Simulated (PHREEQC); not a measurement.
Na2CO3 is added in steps, without added water, to 1 kg of water holding 5.7 mmol/kgw K2SO4, 0.21 mmol/kgw KHF2 and 0.059 mmol/kgw KNO3, at 39 °C. O2 is buffered at 0.21 atm. CO2 from the air is kept out. Nothing may precipitate in this run.

Base run: PHREEQC, ion-association model, wateq4f.dat. Each further column changes one thing. The table gives pH.

```
Na2CO3 added (mol)  base  0.00013 mol/kgw H3PO4 added  KHF2 from 0.00021 to 0.000105 mol/kgw  K2SO4 left out  solids may form
------------------  ----  ---------------------------  -------------------------------------  --------------  ---------------
0                   4.02                         3.81                                   4.27            3.90             4.02
1.875e-05           4.11                         3.86                                   4.46            3.99             4.11
3.75e-05            4.22                         3.92                                   4.80            4.10             4.22
5.625e-05           4.36                         3.99                                   5.66            4.25             4.36
7.5e-05             4.57                         4.07                                   6.43            4.46             4.57
9.375e-05           4.93                            ?                                   7.09            4.84             4.93
0.0001125           5.60                         4.29                                      ?            5.61             5.60
0.0001375           6.21                         4.53                                   8.89            6.25             6.21
0.0001563           6.53                         4.83                                   9.08            6.57             6.53
0.000175            6.84                         5.32                                   9.20            6.89             6.84
0.0001937           7.26                         5.73                                   9.29            7.30             7.26
0.0002125           8.06                            ?                                   9.37            8.13             8.06
0.0002313           8.64                         6.18                                   9.43            8.72             8.64
0.00025             8.90                            ?                                   9.48            8.97             8.90
```

### Question
What belongs in the gaps?

### Answer

- 9.375e-05, 0.00013 mol/kgw H3PO4 added: 4.17
- 0.0001125, KHF2 from 0.00021 to 0.000105 mol/kgw: 8.32
- 0.0002125, 0.00013 mol/kgw H3PO4 added: 5.99
- 0.00025, 0.00013 mol/kgw H3PO4 added: 6.33

Away from 25 °C the constants follow the database's enthalpies or fits; those with neither stay at their 25 °C values. H3PO4, which wateq4f.dat lacks, is added to it with the constant of phreeqc.dat. Solids allowed in the column 'solids may form': Mirabilite, Nahcolite, Natron.
